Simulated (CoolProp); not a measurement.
The fluid at 389.87 K and 1.1 MPa flows at 2.6 m/s in a round tube of 50 mm bore and 15 µm roughness, fully developed (64/Re and Nu = 3.66 if laminar; Colebrook and Gnielinski if turbulent). The same conditions are run with several fluids, on thermodynamics alone (safety and materials aside).

Model: reference Helmholtz-energy equation of state of each fluid (R134a: Tillner-Roth 1994; CHF3 (R23): Penoncello 2003; R142b: Lemmon 2006; n-butane: Bücker 2006; dry air: Lemmon 2000), in CoolProp. Blends and air are pseudo-pure fits.

### Question
Rank R134a, CHF3 (R23), R142b, n-butane, dry air by Reynolds number, highest first.

### Answer
R142b (365000), R134a (317000), n-butane (302000), CHF3 (R23) (167000), dry air (56100)

```
fluid       Darcy friction factor  pressure drop (Pa/m)  heat-transfer coefficient (W/(m² K))  mass flow (kg/h)
----------  ---------------------  --------------------  ------------------------------------  ----------------
R134a                      0.0169                  43.3                                   242               697
CHF3 (R23)                 0.0181                  30.1                                   136               451
R142b                      0.0167                  43.8                                   247               714
n-butane                   0.0170                  26.6                                   317               426
dry air                    0.0215                  14.2                                  79.6               180
```

Transport values come from each fluid's own correlations; those of R134a, R142b are estimates that may be off by 10 % or more.
